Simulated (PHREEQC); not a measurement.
**Acid mine or pickling water**

Model water analysis in mg/L, 25 °C, pH 3.19, pe 10:

```csv
constituent,mg/L
Na,71.7
K,39.4
Ca,114
Mg,7.73
Cl,25
S(6) as SO4,555
Cd,5.58
Fe(3),15.8
```

Valence states are taken as typed.

Equilibrium calculation in PHREEQC: ion-association model, phreeqc.dat.

Task: Give the saturation index SI = log(IAP/K) of Gypsum (CaSO4:2H2O), Hematite (Fe2O3), Goethite (FeOOH), Fe(OH)3(a) (Fe(OH)3), before anything precipitates. Which could form?

Result: Gypsum -0.86; Hematite +12.47; Goethite +5.23; Fe(OH)3(a) -0.66. Supersaturated: Hematite, Goethite. (pH 3.19.)
